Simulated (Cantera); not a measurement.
A freely propagating, adiabatic, planar premixed flame of 10.0 % C2H6, 25.0 % O2, 65.0 % N2, unburnt at 575 K and 0.987 atm; mixture-averaged transport, grid criteria slope 0.08 and curve 0.16, no radiation.

Cantera simulation using GRI-Mech 3.0 (53 species, 325 reactions); the numbers are that mechanism's predictions, not measurements. Burning velocities carry a grid error of a few per cent, more on coarse grids.

Predict: laminar burning velocity; thermal thickness; peak x(H2); peak x(HCN).


| Property | Result |
|---|---|
| laminar burning velocity | 160 cm/s |
| thermal thickness | 0.245 mm |
| peak x(H2) | 0.0690 |
| peak x(HCN) | 4.84e-5 |
